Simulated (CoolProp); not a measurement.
A single-stage vapour-compression cycle with R1234ze(E): evaporating at 242.15 K (dew point), condensing at 264.15 K (bubble point), superheat 5 K, subcooling 0 K, compressor efficiency 0.65, no pressure losses. Each further row changes one setting.

Model: reference Helmholtz-energy equation of state, Thol 2016, in CoolProp.

| case | cooling COP | pressure ratio | discharge temperature (K) | refrigerating effect (kJ/kg) | volumetric capacity (kJ/m³) |
|---|---|---|---|---|---|
| as stated | 6.57 | 2.64 | 282.1 | 178 | 591 |
| evaporating temperature 247.15 K | 8.84 | 2.08 | 278.7 | 182 | 754 |
| condensing temperature 259.15 K | 8.68 | 2.15 | 274.7 | 185 | 612 |
| subcooling 5 K | 6.81 | 2.64 | 282.1 | 185 | 612 |
| superheat 15 K | 6.58 | 2.64 | 292.7 | 186 | 592 |
| compressor efficiency 0.55 | 5.56 | 2.64 | 287.7 | 178 | 591 |
